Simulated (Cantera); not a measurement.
Reactions in the system H-I-Na-O

Cantera with NASA thermochemical tables; ideal gases at 1 bar, condensed phases pure. Values are per mole of reaction as written; species without (g) are pure solids or liquids, kept so even where they would boil at 1 bar.

2 NaI + 2 OH(g) ⇌ 2 NaOH + I2(g)

```tsv
T (K)	ΔH° (kJ)	ΔS° (J/K)	ΔG° (kJ)	log10 K	condensed phases
300	-292.3	-174.6	-239.9	41.77	NaI(s), NaOH(s)
1475	-291.8	-153.3	-65.7	2.33	NaI(l), NaOH(l)
1525	-291.5	-153.1	-58.1	1.99	NaI(l), NaOH(l)
1575	-291.3	-152.9	-50.4	1.67	NaI(l), NaOH(l)
1625	-291.1	-152.8	-42.8	1.37	NaI(l), NaOH(l)
1675	-290.9	-152.7	-35.1	1.10	NaI(l), NaOH(l)
1725	-290.8	-152.7	-27.5	0.83	NaI(l), NaOH(l)
1775	-290.8	-152.6	-19.9	0.58	NaI(l), NaOH(l)
1825	-290.7	-152.6	-12.2	0.35	NaI(l), NaOH(l)
1875	-290.8	-152.6	-4.6	0.13	NaI(l), NaOH(l)
```
